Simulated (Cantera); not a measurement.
A Cantera script and its output.

```python
import numpy as np
import cantera as ct

gas = ct.Solution("gri30.yaml")
gas.TP = 300, 33000
flame = ct.CounterflowDiffusionFlame(gas, width=0.02)
flame.fuel_inlet.X, flame.fuel_inlet.T = {'C2H4': 1}, 375
flame.oxidizer_inlet.X, flame.oxidizer_inlet.T = {'O2': 0.22, 'N2': 0.78}, 400
flame.set_refine_criteria(ratio=3, slope=0.12, curve=0.24, prune=0.03)
show = ['OH', 'H', 'NO', 'CO', 'C2H2']

rows = []
print(f"{'mdot':>8s}{'a_max':>10s}{'a_mean':>10s}{'Tmax/K':>9s}" + "".join(f"{s:>11s}" for s in show) + "   (peak mole fractions)")
for i, mdot in enumerate([0.083, 0.13, 0.2, 0.32, 0.5, 0.78, 1.2]):  # kg/m2/s on the oxidiser side
    flame.oxidizer_inlet.mdot, flame.fuel_inlet.mdot = mdot, 1.2 * mdot
    flame.solve(loglevel=0, auto=(i == 0))
    if flame.T.max() < max(375, 400) + 100:
        print(f"{mdot:8.3g}  no burning solution found from the previous one")
        break
    dT = np.abs(np.gradient(flame.T, flame.grid))
    rows.append([flame.strain_rate("max"), flame.strain_rate("mean"), flame.T.max(),
                 *(flame.X[gas.species_index(s)].max() for s in show), max(dT[0], dT[-1]) / dT.max()])
    print(f"{mdot:8.3g}{rows[-1][0]:10.1f}{rows[-1][1]:10.1f}{rows[-1][2]:9.1f}" + "".join(f"{x:11.3e}" for x in rows[-1][3:-1]))
```

Output:

```
    mdot     a_max    a_mean   Tmax/K         OH          H         NO         CO       C2H2   (peak mole fractions)
   0.083     226.6      31.3   2114.0  9.419e-03  9.260e-03  3.375e-04  1.052e-01  9.145e-02
    0.13     331.2      48.9   2088.2  9.014e-03  9.634e-03  2.993e-04  1.027e-01  8.991e-02
     0.2     479.3      75.3   2063.7  8.635e-03  9.958e-03  2.588e-04  1.011e-01  8.831e-02
    0.32     719.8     120.5   2032.8  8.131e-03  1.018e-02  2.092e-04  1.001e-01  8.554e-02
     0.5    1060.3     188.2   1995.2  7.507e-03  1.020e-02  1.581e-04  1.006e-01  8.129e-02
    0.78    1557.1     293.7   1946.6  6.682e-03  9.905e-03  1.069e-04  1.036e-01  7.482e-02
     1.2    2240.6     451.8   1877.4  5.515e-03  9.045e-03  5.838e-05  1.098e-01  6.505e-02
```

Computed with Cantera and GRI-Mech 3.0 (53 species, 325 reactions). GRI-Mech 3.0 was tuned for natural gas; its chemistry of ethylene as a main component is partial and can be far from experiment. GRI-Mech 3.0 has no aromatics or soot, which form on the fuel side of real flames. The maximum strain rate includes the flame's own expansion and is several times the mean.
